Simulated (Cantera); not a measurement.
Source: NASA polynomial tables (part measured, part estimated), evaluated in Cantera. Values are per mole of reaction as written; species without (g) are pure solids or liquids, kept so even where they would boil at 1 bar.

3 Ca(OH)2 = 6 H(g) + 3 Ca + 2 O3(g)

```csv
T (K),ΔH° (kJ),ΔS° (J/K),ΔG° (kJ),log10 K
598,…,…,…,…
648,4549.3,1043.3,3873.2,-312.21
698,…,…,…,…
748,…,…,…,…
798,…,…,…,…
848,4549.6,1044.0,3664.3,-225.71
898,4548.6,1042.8,3612.1,-210.10
948,4547.5,1041.7,3560.0,-196.15
998,4546.5,1040.6,3507.9,-183.60
```

Task: What belongs in the gaps?

Result: 
- 598, ΔH° (kJ): 4549.5
- 598, ΔS° (J/K): 1043.8
- 598, ΔG° (kJ): 3925.4
- 598, log10 K: -342.87
- 698, ΔH° (kJ): 4549.0
- 698, ΔS° (J/K): 1043.0
- 698, ΔG° (kJ): 3821.0
- 698, log10 K: -285.94
- 748, ΔH° (kJ): 4551.3
- 748, ΔS° (J/K): 1046.2
- 748, ΔG° (kJ): 3768.8
- 748, log10 K: -263.18
- 798, ΔH° (kJ): 4550.5
- 798, ΔS° (J/K): 1045.1
- 798, ΔG° (kJ): 3716.5
- 798, log10 K: -243.27
